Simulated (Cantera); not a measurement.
**Dilute partial oxidation**

An isothermal, constant-pressure homogeneous reactor starts with 0.526 % C2H6, 0.238 % O2, 99.2 % N2, at 1048 K and 3.45 atm.

Computed with Cantera and GRI-Mech 3.0 (53 species, 325 reactions). GRI-Mech 3.0 stops at C3 and has no aromatics, soot or wall deposition, so with more carbon than oxygen in the feed, carbon stays in small species such as C2H2 where larger ones or solid carbon would form.

| t (s) | x C2H6 | x O2 | x C2H | x H2O | x CH2 | x CH2O |
|---|---|---|---|---|---|---|
| 0.000200 | 0.00526 | 0.00238 | <1e-12 | 1.07e-10 | <1e-12 | 2.35e-11 |
| 0.000535 | 0.00526 | 0.00238 | <1e-12 | 1.03e-9 | <1e-12 | 2.14e-10 |
| 0.00143 | 0.00526 | 0.00238 | <1e-12 | 8.37e-9 | <1e-12 | 3.07e-9 |
| 0.00382 | 0.00526 | 0.00238 | <1e-12 | 6.47e-8 | <1e-12 | 3.44e-8 |
| 0.0102 | 0.00526 | 0.00238 | <1e-12 | 5.64e-7 | <1e-12 | 2.28e-7 |
| 0.0273 | 0.00523 | 0.00238 | <1e-12 | 7.02e-6 | <1e-12 | 1.07e-6 |
| 0.0731 | 0.00492 | 0.00231 | <1e-12 | 0.000117 | <1e-12 | 5.31e-6 |
| 0.196 | 0.000736 | 0.000365 | <1e-12 | 0.00223 | 2.53e-10 | 7.14e-5 |
| 0.523 | 0.000223 | 1.63e-5 | <1e-12 | 0.00242 | 1.30e-11 | 5.96e-6 |
| 1.40 | 0.000132 | 2.00e-6 | <1e-12 | 0.00242 | 2.22e-12 | 7.63e-7 |
| 3.74 | 8.68e-5 | 1.47e-7 | <1e-12 | 0.00242 | <1e-12 | 6.06e-8 |
| 10.0 | 6.47e-5 | 8.73e-10 | <1e-12 | 0.00242 | <1e-12 | 9.56e-10 |
x: mole fraction; the columns are a selection and need not sum to one.

Equilibrium at this temperature and pressure: C2H6 1.01e-6, O2 <1e-12, C2H <1e-12, H2O 2.49e-8, CH2 <1e-12, CH2O 5.04e-11 (gas phase only).
